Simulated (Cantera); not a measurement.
What does this Cantera script print?

```python
import numpy as np
import cantera as ct

gas_names = """
    O2 F2
""".split()
cond_names = """
    Cu(cr) CuF2(s) CuO(s) Cu2O(s)
""".split()


# ... load() reads the species with a 1 bar reference pressure and builds the phases ...
species = {s.name: s for s in load("nasa_gas.yaml", gas_names) + load("nasa_condensed.yaml", cond_names)}
T = 900
g = {n: (s.thermo.h(T) - T * s.thermo.s(T)) / (ct.gas_constant * T * np.log(10)) for n, s in species.items()}
valid = cond_names  # the entries whose range holds T


def stable(la, lb):
    # potentials (over RT ln 10) of the two non-metals from log10 p(O2) and log10 p(F2) in bar
    mu = {}
    mu["O"] = (g["O2"] + la) / 2
    mu["F"] = (g["F2"] + lb) / 2
    cost = {}
    for n in valid:
        c = species[n].composition
        cost[n] = (g[n] - sum(c.get(e, 0) * m for e, m in mu.items())) / c["Cu"]
    return min(cost, key=cost.get)


results = []
for lb in [1, -2.2, -5.5, -8.8, -12, -15.2, -18.5, -21.8, -25]:
    row = [stable(la, lb) for la in [-20, -18.9, -17.8, -16.7, -15.6, -14.5, -13.4, -12.3, -11.2, -10.1, -8.9, -7.8, -6.7, -5.6, -4.5, -3.4, -2.3, -1.2, -0.1, 1]]
    results.append(row)
    print(f"{lb:6.1f}  " + " ".join(f"{valid.index(n):x}" for n in row))
print("key: " + ", ".join(f"{i:x} {n}" for i, n in enumerate(valid)))
```

Result:

```
   1.0  1 1 1 1 1 1 1 1 1 1 1 1 1 1 1 1 1 1 1 1
  -2.2  1 1 1 1 1 1 1 1 1 1 1 1 1 1 1 1 1 1 1 1
  -5.5  1 1 1 1 1 1 1 1 1 1 1 1 1 1 1 1 1 1 1 1
  -8.8  1 1 1 1 1 1 1 1 1 1 1 1 1 1 1 1 1 1 1 1
 -12.0  1 1 1 1 1 1 1 1 1 1 1 1 1 1 1 1 1 1 1 1
 -15.2  1 1 1 1 1 1 1 1 1 1 1 1 1 1 1 1 1 1 1 1
 -18.5  1 1 1 1 1 1 1 1 1 1 1 1 1 1 1 1 1 1 1 1
 -21.8  1 1 1 1 1 1 1 1 1 1 1 1 1 3 2 2 2 2 2 2
 -25.0  0 0 0 0 0 0 0 0 3 3 3 3 3 3 2 2 2 2 2 2
key: 0 Cu(cr), 1 CuF2(s), 2 CuO(s), 3 Cu2O(s)
```

Source: NASA polynomial tables (part measured, part estimated), evaluated in Cantera.
